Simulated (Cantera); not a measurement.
Standard-state values (1 bar) from the NASA 1993 polynomials, evaluated with Cantera. Values are per mole of reaction as written; species without (g) are pure solids or liquids, kept so even where they would boil at 1 bar.

2 NH3(g) + Cr + CrO3(g) ⇌ 3 H2O(g) + 2 CrN

```csv
T (K),ΔH° (kJ),ΔS° (J/K),ΔG° (kJ),log10 K
1273,?,?,?,?
1348,?,?,?,?
1423,-559.4,-3.3,-554.6,20.36
1498,-559.3,-3.3,-554.4,19.33
1573,-559.2,-3.2,-554.1,18.40
1648,-559.2,-3.3,-553.9,17.56
```

### Question
What belongs in the gaps?

### Answer

- 1273, ΔH° (kJ): -559.7
- 1273, ΔS° (J/K): -3.6
- 1273, ΔG° (kJ): -555.1
- 1273, log10 K: 22.78
- 1348, ΔH° (kJ): -559.5
- 1348, ΔS° (J/K): -3.5
- 1348, ΔG° (kJ): -554.9
- 1348, log10 K: 21.50
